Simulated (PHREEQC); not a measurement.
3.9 g of hydrous ferric oxide (600 m²/g; 0.2 weak and 0.005 strong sites per Fe, Dzombak-Morel constants, diffuse double layer) in 1 kg of water with 0.005 mol/kgw of an inert sodium salt and 0.32 mmol/kgw CaCl2, 0.12 mmol/kgw Na2HAsO4 and 0.046 mmol/kgw CuCl2, at 25 °C; the pH is set by adding NaOH or the inert anion's acid. O2 is buffered at 0.21 atm. The system is closed to CO2. Nothing may precipitate in this run.

Base run: PHREEQC, ion-association model, wateq4f.dat. Each further column changes one thing. The table gives Ca sorbed (%).

| pH | base | no electrostatic term (-no_edl) | background salt from 0.005 to 0.0005 mol/kgw | oxide from 3.9 to 20 g/kgw |
|---|---|---|---|---|
| 4 | 0.0 | 0.6 | 0.0 | 0.0 |
| 5 | 0.0 | 5.0 | 0.0 | 0.0 |
| 6 | 0.2 | ___ | 0.2 | 1.0 |
| 7 | 8.4 | ___ | ___ | 31.8 |
| 8 | 65.3 | 71.0 | 67.5 | 96.5 |
| 9 | 99.0 | 86.1 | ___ | 100.0 |
| 10 | 100.0 | 87.5 | 100.0 | 100.0 |

Task: What belongs in the gaps?

Result: 
- 6, no electrostatic term (-no_edl): 24.7
- 7, no electrostatic term (-no_edl): 49.2
- 7, background salt from 0.005 to 0.0005 mol/kgw: 8.5
- 9, background salt from 0.005 to 0.0005 mol/kgw: 99.2

The database has no arsenate complexes of Cu, Ca. The database's constant for dissolved Cu(OH)2 is higher than later reviews accept.
